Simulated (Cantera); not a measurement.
# Equilibrium for silicon oxide and oxynitride deposition: HMDSO + N2O

Feed: 1 mol HMDSO, a varied amount of N2O, equilibrated at 0.000360 bar.

These are equilibrium values from Cantera (NASA tables, ideal gas, pure condensed phases), not measurements of a reactor. Candidate condensed phases: C, C6H6, C7H8, C8H18, H2O, Si, SiC, SiO2, Si2N2O, Si3N4; 151 gas species. The feed counts by its element totals alone. Mutual solubility and eutectic melting of coexisting phases are not modelled. The numbers say what is thermodynamically allowed, not how fast it happens.

Stable condensed phases:

```
T in K \ n(N2O) in mol
         1.2 1.4 1.7   2 2.3 2.7 3.1 3.7 4.3   5 5.8
   1950    A   A   A   A   A   A   B   B   B   B   B
   1850    A   A   A   A   A   A   B   B   B   B   B
   1750    A   A   A   A   A   A   B   B   B   B   B
   1650    A   A   A   A   A   A   B   B   B   B   B
   1550    A   A   A   A   A   A   B   B   B   B   B
   1450    A   A   A   A   A   A   B   C   C   C   C
   1350    A   A   A   A   A   A   C   C   D   E   E
   1250    E   E   E   E   E   E   E   E   E   E   E
   1150    E   E   E   E   E   E   E   E   E   E   E
   1050    F   F   F   F   F   F   F   F   F   F   G
    950    F   F   F   F   F   F   F   G   G   G   G
    850    F   F   F   F   F   F   G   G   G   G   G
    750    F   F   F   F   F   F   G   G   G   G   G
```

A: C + SiC; B: SiC; C: SiC + Si2N2O; D: C + SiC + Si2N2O; E: C + Si2N2O; F: C + SiO2 + Si2N2O; G: C + SiO2.
